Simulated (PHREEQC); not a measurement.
Part of a PHREEQC output (ion-association model, phreeqc.dat) (species under 1e-09 mol/kgw left out):

```
Initial solution 1.

-----------------------------Solution composition------------------------------

	Elements           Molality       Moles

	K                 5.200e-02   5.200e-02
	N(5)              2.200e-02   2.200e-02
	P                 3.000e-02   3.000e-02
	S(6)              2.000e-02   2.000e-02

----------------------------Description of solution----------------------------

                                       pH  =   1.998      Charge balance
                                       pe  =   4.000
    Specific Conductance (µS/cm,  57°C)  = 17785
                        Density (g/cm³)  =   0.98985
                               Volume (L)  =   1.01861
                        Activity of water  =   0.998
                 Ionic strength (mol/kgw)  =   7.086e-02
                       Mass of water (kg)  =   1.000e+00
                 Total alkalinity (eq/kg)  =  -4.000e-02
                       Temperature (°C)  =  57.00
                  Electrical balance (eq)  =  -6.774e-11
 Percent error, 100*(Cat-|An|)/(Cat+|An|)  =  -0.00
                               Iterations  =  10
                                  Total H  = 1.111124e+02
                                  Total O  = 5.577222e+01

----------------------------Distribution of species----------------------------

                                               Log       Log       Log    mole V
   Species          Molality    Activity  Molality  Activity     Gamma  cm³/mol

   H+              1.207e-02   1.004e-02    -1.918    -1.998    -0.080      0.00
   H2O             5.551e+01   9.977e-01     1.744    -0.001     0.000     18.30
K             5.200e-02
   K+              5.004e-02   3.893e-02    -1.301    -1.410    -0.109      9.92
   KSO4-           1.961e-03   1.567e-03    -2.707    -2.805    -0.098     34.59
   KHPO4-          6.275e-09   5.013e-09    -8.202    -8.300    -0.098     36.73
N(5)          2.200e-02
   NO3-            2.200e-02   1.692e-02    -1.658    -1.772    -0.114     31.74
P             3.000e-02
   H3PO4           1.863e-02   1.894e-02    -1.730    -1.723     0.007     48.60
   H2PO4-          1.137e-02   9.081e-03    -1.944    -2.042    -0.098     32.70
   HPO4-2          1.658e-07   6.605e-08    -6.780    -7.180    -0.400      6.12
   KHPO4-          6.275e-09   5.013e-09    -8.202    -8.300    -0.098     36.73
S(6)          2.000e-02
   HSO4-           9.295e-03   7.341e-03    -2.032    -2.134    -0.103     41.65
   SO4-2           8.744e-03   3.460e-03    -2.058    -2.461    -0.403     17.25
   KSO4-           1.961e-03   1.567e-03    -2.707    -2.805    -0.098     34.59

------------------------------Saturation indices-------------------------------

  Phase               SI** log IAP   log K(330 K,   1 atm)

  H2(g)           -12.13    -15.27   -3.14  H2
  H2O(g)           -0.77     -0.00    0.77  H2O
  O2(g)           -49.46    -52.51   -3.06  O2

**For a gas, SI = log10(fugacity). Fugacity = pressure * phi / 1 atm.
  For ideal gases, phi = 1.
```

Question: What share of the S does its main species hold, and what mean charge does dissolved S carry?

Answer: HSO4- holds 46 % of the S; over all its species the charge per S is -1.44.

Precipitation was switched off in this run. Species that the database lacks are ignored. Away from 25 °C the constants follow the database's enthalpies or fits; those with neither stay at their 25 °C values. Rows of some solids may be left out of the saturation table. The pe isn't typed and stays at its default of 4, so the indices of metals, sulfur and redox gases mean little. Solids whose constants lack an enthalpy keep their 25 °C log K in the table.
